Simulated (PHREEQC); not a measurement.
# Alkaline etch or developer: speciation

Dissolve 0.015 mol NaOH, 0.065 mol NaAlO2 and 4.7e-05 mol Na2CO3 per kg of water at 14 °C. Closed to the air; pH follows from the charge balance.

Model: ion-association model, phreeqc.dat, run in PHREEQC.

Question: Give the saturation index SI = log(IAP/K) of Al(OH)3(a) (Al(OH)3), Gibbsite (Al(OH)3), before anything precipitates. Which could form?

Answer: Al(OH)3(a) -1.42; Gibbsite +1.37. Supersaturated: Gibbsite. (pH 12.45.)

At this temperature some constants are extrapolated from 25 °C, and those without enthalpy data are left unchanged.
